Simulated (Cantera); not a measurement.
Source: NASA polynomial tables (part measured, part estimated), evaluated in Cantera. Values are per mole of reaction as written; species without (g) are pure solids or liquids, kept so even where they would boil at 1 bar. NbO: taken at fixed stoichiometry.

**Question.** Between 1648 and 2398 K, where is each reaction favourable under standard conditions?
- 2 NbO₂(g) + N(g) → 2 NbO + NO₂(g)

**Answer.** 
- 2 NbO₂(g) + N(g) → 2 NbO + NO₂(g): ΔG° is -297 kJ at 1648 K and -68 kJ at 2398 K; it stays negative (K > 1). ΔH° is -643 kJ and ΔS° -240 J/K at 2398 K.
